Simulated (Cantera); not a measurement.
A closed system holds: 1 mol TiO2, 0.48 mol C, 0.84 mol N2, held at 0.413 Torr.

These are equilibrium values from Cantera (NASA tables, ideal gas, pure condensed phases), not measurements of a reactor. Candidate condensed phases: C, Ti, TiC, TiN, TiO, TiO2, Ti2O3, Ti3O5, Ti4O7; 27 gas species. Mutual solubility and eutectic melting of coexisting phases are not modelled. The numbers say what is thermodynamically allowed, not how fast it happens.

Question: At 1425 K, list the 3 most abundant gas species with their mole fractions, and the condensed phases.

Answer: N2 0.636, CO 0.364, CO2 3.31e-5. Condensed: Ti2O3(s) + Ti3O5(s).
